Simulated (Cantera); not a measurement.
A Cantera script and what it prints.

```python
import numpy as np
import cantera as ct

gas_names = """
    O CL TiCL4
""".split()
cond_names = """
    TiO2(ru) TiO2(L) Ti(a) Ti(b) Ti(L) TiO(a) TiO(b) TiO(L) Ti2O3(a) Ti2O3(b) Ti2O3(L)
""".split()


# ... load() reads the species with a 1 bar reference pressure and builds the phases ...
species = {s.name: s for s in load("nasa_gas.yaml", gas_names) + load("nasa_condensed.yaml", cond_names)}
# Each term lists the table entries of one substance; the one whose range holds T is used.
reactions = {
    'TiO2 = 2 O(g) + Ti':
        [(-1, ['TiO2(ru)', 'TiO2(L)']), (2, ['O']), (1, ['Ti(a)', 'Ti(b)', 'Ti(L)'])],
    '4 Cl(g) + 3 TiO = TiCl4(g) + Ti2O3':
        [(-4, ['CL']), (-3, ['TiO(a)', 'TiO(b)', 'TiO(L)']), (1, ['TiCL4']), (1, ['Ti2O3(a)', 'Ti2O3(b)', 'Ti2O3(L)'])],
}


def pick(names, T):
    return next(species[n] for n in names if species[n].thermo.min_temp <= T <= species[n].thermo.max_temp)


results = []
for label, terms in reactions.items():
    print(label)
    print("     T/K   dH/kJ  dS/(J/K)   dG/kJ   log10 K")
    for T in [1348, 1548, 1748, 1948, 2148]:
        used = [(nu, pick(names, T)) for nu, names in terms]
        dH = sum(nu * s.thermo.h(T) for nu, s in used) / 1e6
        dS = sum(nu * s.thermo.s(T) for nu, s in used) / 1e3
        dG = dH - T * dS / 1e3
        logK = -dG * 1e6 / (ct.gas_constant * T * np.log(10))
        results.append((label, T, dH, dS, dG, logK, [s.name for _, s in used]))
        print(f"{T:8g} {dH:8.1f} {dS:8.1f} {dG:8.1f} {logK:8.2f}")
```

Result:

```
TiO2 = 2 O(g) + Ti
     T/K   dH/kJ  dS/(J/K)   dG/kJ   log10 K
    1348   1448.0    309.7   1030.6   -39.93
    1548   1447.3    309.2    968.7   -32.69
    1748   1447.1    309.1    906.9   -27.10
    1948   1462.1    316.8    845.0   -22.66
    2148   1396.7    286.1    782.1   -19.02
4 Cl(g) + 3 TiO = TiCl4(g) + Ti2O3
     T/K   dH/kJ  dS/(J/K)   dG/kJ   log10 K
    1348  -1163.9   -353.7   -687.2    26.63
    1548  -1170.2   -358.0   -616.0    20.79
    1748  -1178.1   -362.8   -544.0    16.25
    1948  -1187.8   -368.1   -470.9    12.63
    2148  -1215.8   -384.1   -390.7     9.50
```

Source: NASA polynomial tables (part measured, part estimated), evaluated in Cantera. TiO: taken at fixed stoichiometry. Condensed species are held in their standard states even where they would react or evaporate.
